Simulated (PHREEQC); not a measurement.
Part of a PHREEQC output (ion-association model, wateq4f.dat) (species under 1e-09 mol/kgw left out):

```
Initial solution 1.

-----------------------------Solution composition------------------------------

	Elements           Molality       Moles

	Ca                1.500e-02   1.500e-02
	Cl                6.050e-02   6.050e-02
	Fe(3)             1.500e-03   1.500e-03

----------------------------Description of solution----------------------------

                                       pH  =   1.661      Charge balance
                                       pe  =   4.000
                        Activity of water  =   0.998
                 Ionic strength (mol/kgw)  =   7.786e-02
                       Mass of water (kg)  =   1.000e+00
                 Total alkalinity (eq/kg)  =  -2.900e-02
                       Temperature (°C)  =  25.00
                  Electrical balance (eq)  =  -9.012e-18
 Percent error, 100*(Cat-|An|)/(Cat+|An|)  =  -0.00
                               Iterations  =  14
                                  Total H  = 1.110387e+02
                                  Total O  = 5.550634e+01

----------------------------Distribution of species----------------------------

                                               Log       Log       Log    mole V
   Species          Molality    Activity  Molality  Activity     Gamma  cm³/mol

   H+              2.612e-02   2.183e-02    -1.583    -1.661    -0.078      0.00
   H2O             5.551e+01   9.983e-01     1.744    -0.001     0.000     18.07
Ca            1.500e-02
   Ca+2            1.500e-02   6.289e-03    -1.824    -2.201    -0.378     (0)
Cl            6.050e-02
   Cl-             5.984e-02   4.682e-02    -1.223    -1.330    -0.107     (0)
   FeCl+2          5.405e-04   2.200e-04    -3.267    -3.658    -0.390     (0)
   FeCl2+          5.784e-05   4.602e-05    -4.238    -4.337    -0.099     (0)
   FeCl3           2.116e-07   2.154e-07    -6.674    -6.667     0.008     (0)
Fe(3)         1.500e-03
   Fe+3            7.832e-04   1.556e-04    -3.106    -3.808    -0.702     (0)
   FeCl+2          5.405e-04   2.200e-04    -3.267    -3.658    -0.390     (0)
   FeOH+2          1.129e-04   4.595e-05    -3.947    -4.338    -0.390     (0)
   FeCl2+          5.784e-05   4.602e-05    -4.238    -4.337    -0.099     (0)
   Fe2(OH)2+4      2.209e-06   5.683e-08    -5.656    -7.245    -1.590     (0)
   Fe(OH)2+        8.665e-07   6.959e-07    -6.062    -6.157    -0.095     (0)
   FeCl3           2.116e-07   2.154e-07    -6.674    -6.667     0.008     (0)
   Fe3(OH)4+5      2.518e-09   8.264e-12    -8.599   -11.083    -2.484     (0)

------------------------------Saturation indices-------------------------------

  Phase               SI** log IAP   log K(298 K,   1 atm)

  Fe(OH)2.7Cl.3     3.32      0.28   -3.04  Fe(OH)2.7Cl0.3
  Fe(OH)3(a)       -3.72      1.17    4.89  Fe(OH)3
  Goethite          2.17      1.17   -1.00  FeOOH
  H2(g)           -11.32    -14.47   -3.15  H2
  H2O(g)           -1.51     -0.00    1.51  H2O
  Hematite          6.36      2.35   -4.01  Fe2O3
  Maghemite        -4.04      2.35    6.39  Fe2O3
  O2(g)           -60.55    -63.44   -2.89  O2
  Portlandite     -21.68      1.12   22.80  Ca(OH)2

**For a gas, SI = log10(fugacity). Fugacity = pressure * phi / 1 atm.
  For ideal gases, phi = 1.
```

What share of the Fe does its main species hold, and what mean charge does dissolved Fe carry?

Fe+3 holds 52 % of the Fe; over all its species the charge per Fe is 2.48.

This is a speciation only: nothing precipitates in the calculation. Saturation is exceeded, for instance for Hematite (slow to form), Goethite (slow to form); the values hold only as long as no solid forms. Rows of some solids may be left out of the saturation table. The pe isn't typed and stays at its default of 4, so the indices of metals, sulfur and redox gases mean little.
